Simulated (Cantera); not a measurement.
An adiabatic, constant-volume homogeneous reactor starts with C2H4 : O2 : N2 = 1 : 5.17 : 19.4 (molar parts), equivalence ratio 0.58, at 1225 K and 100000 Pa. Integrator tolerance rtol = 1e-08.

Computed with Cantera and GRI-Mech 3.0 (53 species, 325 reactions). GRI-Mech 3.0 was tuned for natural gas; its chemistry of ethylene as a main component is partial and can be far from experiment.

Q: What does this change do: pressure from 100000 Pa to 960000 Pa?

A: 
```tsv
quantity	before	after
time of steepest temperature rise	0.239 ms	0.515 ms
temperature at 7.00 s	2635 K	2727 K
equilibrium temperature	2635 K	2727 K
x(C2H4) at 7.00 s	<1e-12 (gas-phase equilibrium <1e-12)	<1e-12 (gas-phase equilibrium <1e-12)
x(O2) at 7.00 s	0.0769 (gas-phase equilibrium 0.0769)	0.0749 (gas-phase equilibrium 0.0749)
x(H2O) at 7.00 s	0.0689 (gas-phase equilibrium 0.0689)	0.0723 (gas-phase equilibrium 0.0723)
x(CH3) at 7.00 s	<1e-12 (gas-phase equilibrium <1e-12)	<1e-12 (gas-phase equilibrium <1e-12)
x(CH2) at 7.00 s	<1e-12 (gas-phase equilibrium <1e-12)	<1e-12 (gas-phase equilibrium <1e-12)
x(HO2) at 7.00 s	9.46e-6 (gas-phase equilibrium 9.46e-6)	2.08e-5 (gas-phase equilibrium 2.08e-5)
x(C2H6) at 7.00 s	<1e-12 (gas-phase equilibrium <1e-12)	<1e-12 (gas-phase equilibrium <1e-12)
```

Q: What does this change do: initial temperature 1225 to 1475 K?

A: 
| quantity | before | after |
|---|---|---|
| time of steepest temperature rise | 0.239 ms | 42.6 µs |
| temperature at 7.00 s | 2635 K | 2736 K |
| equilibrium temperature | 2635 K | 2736 K |
| x(C2H4) at 7.00 s | <1e-12 (gas-phase equilibrium <1e-12) | <1e-12 (gas-phase equilibrium <1e-12) |
| x(O2) at 7.00 s | 0.0769 (gas-phase equilibrium 0.0769) | 0.0763 (gas-phase equilibrium 0.0763) |
| x(H2O) at 7.00 s | 0.0689 (gas-phase equilibrium 0.0689) | 0.0649 (gas-phase equilibrium 0.0649) |
| x(CH3) at 7.00 s | <1e-12 (gas-phase equilibrium <1e-12) | <1e-12 (gas-phase equilibrium <1e-12) |
| x(CH2) at 7.00 s | <1e-12 (gas-phase equilibrium <1e-12) | <1e-12 (gas-phase equilibrium <1e-12) |
| x(HO2) at 7.00 s | 9.46e-6 (gas-phase equilibrium 9.46e-6) | 1.11e-5 (gas-phase equilibrium 1.11e-5) |
| x(C2H6) at 7.00 s | <1e-12 (gas-phase equilibrium <1e-12) | <1e-12 (gas-phase equilibrium <1e-12) |
